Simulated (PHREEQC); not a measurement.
Synthetic water in mmol/kgw, 60 °C, pH 7.95:

```csv
constituent,mmol/kgw
Na,78.8
K,4.44
Ca,0.117
Mg,2.54
Cl,59.7
S(6),16.2
Alkalinity (meq/kgw),0.0507
Ba,0.02
```

Valence states are taken as typed.

Model: Pitzer model, pitzer.dat, run in PHREEQC.

Q: The ionic strength comes out as 0.109 mol/kgw. What activity coefficients do Na+, Ca+2, HCO3-, SO4-2, K+ get?

A: Na+ 0.76, Ca+2 0.24, HCO3- 0.81, SO4-2 0.29, K+ 0.75. Single-ion values are on the MacInnes scale.

This is a speciation only: nothing precipitates in the calculation. The solution is supersaturated, for example in Barite, so a real one may precipitate; this is no full list. Away from 25 °C the constants follow the database's enthalpies or fits; those with neither stay at their 25 °C values.
